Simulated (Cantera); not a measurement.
A closed system holds: 1 mol C6H6, 0.92 mol NH3, 0.2 mol N2, 0.34 mol CO2, at 3023.15 K and 0.100 bar.

Equilibrium computed with Cantera from the NASA thermochemical tables; the gas is ideal and each condensed phase is pure. Candidate condensed phases: C, C6H6, C7H8, C8H18, H2O; 136 gas species. Kinetics and transport are ignored.

Base state: H2 0.406, H 0.342, CO 0.0975, N2 0.0718, HCN 0.0355, C2H2 (acetylene) 0.0270, HNC 0.00683, C2H 0.00403 (mole fractions); condensed: C(graphite).

### Question
What changes in the equilibrium state with this change: C6H6 replaced by acetone?

### Answer
```
species             before    after
-----------------  -------  -------
H2                   0.406    0.343
H                    0.342    0.314
CO                  0.0975    0.209
C2H2 (acetylene)    0.0270   0.0228
HCN                 0.0355   0.0304
N2                  0.0718   0.0623
CH3                1.66e-5  1.29e-5
C6H2               2.21e-5  1.87e-5
C2H2 (vinylidene)  8.98e-5  7.59e-5
C(graphite), mol      4.79    0.781
```
The feed counts by its element totals alone.
